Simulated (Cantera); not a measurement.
A freely propagating, adiabatic, planar premixed flame of C2H6 : O2 : N2 = 1 : 2.33 : 8.77 (molar parts), unburnt at 650 K and 1.00 bar; mixture-averaged transport, grid criteria slope 0.08 and curve 0.16, no radiation.

Detailed kinetics in Cantera: GRI-Mech 3.0 (53 species, 325 reactions). Burning velocities carry a grid error of a few per cent, more on coarse grids.

Q: What does this change do: O2 2.33 to 1.8 parts?

A: 
```csv
quantity,before,after
laminar burning velocity,101 cm/s,28.7 cm/s
thermal thickness,0.389 mm,1.09 mm
peak x(CH4),0.00725,0.0110
peak x(CH2O),0.00259,0.00182
peak x(H2O2),0.000153,0.000266
peak x(O),0.000312,1.69e-5
```

Q: What does this change do: inlet temperature 650 to 300 K?

A: 
```csv
quantity,before,after
laminar burning velocity,101 cm/s,18.4 cm/s
thermal thickness,0.389 mm,0.745 mm
peak x(CH4),0.00725,0.00691
peak x(CH2O),0.00259,0.00194
peak x(H2O2),0.000153,0.000220
peak x(O),0.000312,8.31e-5
```
